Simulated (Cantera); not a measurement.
# Stirred combustor or abatement burner

A perfectly stirred reactor is fed with C₂H₄ : O₂ : N₂ = 1 : 2.73 : 10.3 (molar parts), equivalence ratio 1.1, at 1.01 bar; it is adiabatic with a 325 K inlet, and is followed from long to short residence time, starting on the burning branch (τ in s: 0.11, 0.056, 0.028, 0.014, 0.0068, 0.0034, 0.0017, 0.00084, 0.00042, 0.00021, 0.0001, 5.1e-05).

Computed with Cantera and GRI-Mech 3.0 (53 species, 325 reactions). GRI-Mech 3.0 was tuned for natural gas; its chemistry of ethylene as a main component is partial and can be far from experiment.

```json
[
 {"τ (s)": "0.11", "T (K)": "2387", "x C₂H₄": "8.31e-7", "x O₂": "0.00369", "x HCO": "3.08e-8", "x C₂H₂": "2.09e-6", "x H₂": "0.00872", "x NO₂": "2.17e-7"},
 {"τ (s)": "0.056", "T (K)": "2377", "x C₂H₄": "1.52e-6", "x O₂": "0.00423", "x HCO": "5.09e-8", "x C₂H₂": "3.47e-6", "x H₂": "0.00897", "x NO₂": "1.95e-7"},
 {"τ (s)": "0.028", "T (K)": "2359", "x C₂H₄": "2.72e-6", "x O₂": "0.00511", "x HCO": "9.13e-8", "x C₂H₂": "5.45e-6", "x H₂": "0.00938", "x NO₂": "1.66e-7"},
 {"τ (s)": "0.014", "T (K)": "2332", "x C₂H₄": "4.72e-6", "x O₂": "0.00638", "x HCO": "1.70e-7", "x C₂H₂": "8.05e-6", "x H₂": "0.0100", "x NO₂": "1.32e-7"},
 {"τ (s)": "0.0068", "T (K)": "2294", "x C₂H₄": "8.18e-6", "x O₂": "0.00813", "x HCO": "3.33e-7", "x C₂H₂": "1.16e-5", "x H₂": "0.0109", "x NO₂": "9.60e-8"},
 {"τ (s)": "0.0034", "T (K)": "2247", "x C₂H₄": "1.37e-5", "x O₂": "0.0101", "x HCO": "6.37e-7", "x C₂H₂": "1.64e-5", "x H₂": "0.0120", "x NO₂": "6.55e-8"},
 {"τ (s)": "0.0017", "T (K)": "2193", "x C₂H₄": "2.34e-5", "x O₂": "0.0123", "x HCO": "1.22e-6", "x C₂H₂": "2.37e-5", "x H₂": "0.0132", "x NO₂": "4.31e-8"},
 {"τ (s)": "0.00084", "T (K)": "2134", "x C₂H₄": "4.13e-5", "x O₂": "0.0146", "x HCO": "2.37e-6", "x C₂H₂": "3.61e-5", "x H₂": "0.0145", "x NO₂": "2.82e-8"},
 {"τ (s)": "0.00042", "T (K)": "2075", "x C₂H₄": "7.52e-5", "x O₂": "0.0171", "x HCO": "4.56e-6", "x C₂H₂": "5.79e-5", "x H₂": "0.0156", "x NO₂": "1.91e-8"},
 {"τ (s)": "0.00021", "T (K)": "2016", "x C₂H₄": "0.000145", "x O₂": "0.0199", "x HCO": "8.92e-6", "x C₂H₂": "9.94e-5", "x H₂": "0.0165", "x NO₂": "1.34e-8"},
 {"τ (s)": "0.00010", "T (K)": "1950", "x C₂H₄": "0.000319", "x O₂": "0.0242", "x HCO": "1.89e-5", "x C₂H₂": "0.000196", "x H₂": "0.0172", "x NO₂": "9.20e-9"},
 {"τ (s)": "5.1e-5", "T (K)": "1869", "x C₂H₄": "0.000787", "x O₂": "0.0320", "x HCO": "4.03e-5", "x C₂H₂": "0.000431", "x H₂": "0.0180", "x NO₂": "6.26e-9"}
]
```
x: mole fraction; the columns are a selection and need not sum to one.
